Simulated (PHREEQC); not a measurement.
Part of a PHREEQC output (ion-association model, wateq4f.dat) (species under 1e-09 mol/kgw left out):

```
Initial solution 1.

-----------------------------Solution composition------------------------------

	Elements           Molality       Moles

	C(4)              1.200e-02   1.200e-02
	Cl                3.100e-02   3.100e-02
	Li                3.100e-02   3.100e-02
	N(-3)             1.200e-02   1.200e-02

----------------------------Description of solution----------------------------

                                       pH  =   8.127      Charge balance
                                       pe  =   4.000
                        Activity of water  =   0.999
                 Ionic strength (mol/kgw)  =   4.291e-02
                       Mass of water (kg)  =   1.000e+00
                 Total alkalinity (eq/kg)  =   1.200e-02
                       Total CO2 (mol/kg)  =   1.200e-02
                       Temperature (°C)  =   5.00
                  Electrical balance (eq)  =  -2.530e-12
 Percent error, 100*(Cat-|An|)/(Cat+|An|)  =  -0.00
                               Iterations  =   5
                                  Total H  = 1.110720e+02
                                  Total O  = 5.554198e+01

----------------------------Distribution of species----------------------------

                                               Log       Log       Log    mole V
   Species          Molality    Activity  Molality  Activity     Gamma  cm³/mol

   OH-             2.999e-07   2.479e-07    -6.523    -6.606    -0.083     (0)
   H+              8.643e-09   7.464e-09    -8.063    -8.127    -0.064      0.00
   H2O             5.551e+01   9.985e-01     1.744    -0.001     0.000     18.02
C(4)          1.200e-02
   HCO3-           1.169e-02   9.833e-03    -1.932    -2.007    -0.075     (0)
   CO2             2.389e-04   2.413e-04    -3.622    -3.617     0.004     (0)
   CO3-2           7.338e-05   3.675e-05    -4.134    -4.435    -0.300     (0)
Cl            3.100e-02
   Cl-             3.100e-02   2.565e-02    -1.509    -1.591    -0.082     (0)
Li            3.100e-02
   Li+             3.100e-02   2.621e-02    -1.509    -1.582    -0.073     (0)
N(-3)         1.200e-02
   NH4+            1.183e-02   9.879e-03    -1.927    -2.005    -0.078     (0)
   NH3             1.653e-04   1.653e-04    -3.782    -3.782     0.000     (0)

------------------------------Saturation indices-------------------------------

  Phase               SI** log IAP   log K(278 K,   1 atm)

  CO2(g)           -2.43     -3.62   -1.19  CO2
  H2(g)           -24.25    -27.31   -3.06  H2
  H2O(g)           -2.07     -0.00    2.06  H2O
  NH3(g)           -5.98     -3.78    2.20  NH3
  O2(g)           -41.96    -44.68   -2.71  O2

**For a gas, SI = log10(fugacity). Fugacity = pressure * phi / 1 atm.
  For ideal gases, phi = 1.
```

Q: What share of the C does its main species hold, and what mean charge does dissolved C carry?

A: HCO3- holds 97 % of the C; over all its species the charge per C is -0.99.

No solid was allowed to form. Species that the database lacks are ignored. Carbamate, which ammonia and carbonate form, is missing from the database. Constants without temperature data keep their 25 °C values here. Rows of some solids may be left out of the saturation table. The pe isn't typed and stays at its default of 4, so the indices of metals, sulfur and redox gases mean little. Solids whose constants lack an enthalpy keep their 25 °C log K in the table.
